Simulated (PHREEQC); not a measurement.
## Acid mine or pickling water: an equilibrium model

A made-up water analysis in mg/kgw, 25 °C, pH 3.53, pe 12.5: Na 18.4; K 4.14; Ca 176; Mg 11.8; Cl 126; S(6) as SO4 387; Zn 3.25; Si as SiO2 19.4; N(5) as NO3 0.162; O(0) (dissolved oxygen) 0.438; F 0.0285.

Na is adjusted to close the charge balance.
Valence states are taken as typed.

The numbers come from PHREEQC with the ion-association model, wateq4f.dat.

Q: Give the saturation index SI = log(IAP/K) of Epsomite (MgSO4:7H2O), Goslarite (ZnSO4:7H2O), before anything precipitates. Which could form?

A: Epsomite -4.22; Goslarite -5.40. All of them are undersaturated. (pH 3.53.)

SiF6-2 is the database's only silicon fluoride.
